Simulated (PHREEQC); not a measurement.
Solution (25 °C): 25 mmol/kgw NaH2PO4, 170 mmol/kgw NaF and 0.44 mmol/kgw NaCl. It is in equilibrium with CO2 at log p = -3.4 (atm). Otherwise closed; pH follows from the charge balance.

All values are PHREEQC results (ion-association model, phreeqc.dat), not measurements.

```json
[
 {"quantity": "pH", "before": "5.41", "after": "6.76"},
 {"quantity": "ionic strength (mol/kgw)", "before": "0.188", "after": "0.162"},
 {"quantity": "Na+ (mol/kgw)", "before": "0.186", "after": "0.162"},
 {"quantity": "F- (mol/kgw)", "before": "0.160", "after": "0.162"},
 {"quantity": "NaF (mol/kgw)", "before": "0.00879", "after": "0.00800"},
 {"quantity": "HF (mol/kgw)", "before": "0.000639", "after": "2.95e-5"}
]
```

### Question
Name the change that produced these shifts.
(A) NaCl left out
(B) diluted 100-fold with water
(C) NaCl from 0.00044 to 0.00022 mol/kgw
(D) NaH2PO4 left out

### Answer
D, NaH2PO4 left out

No solid was allowed to form.
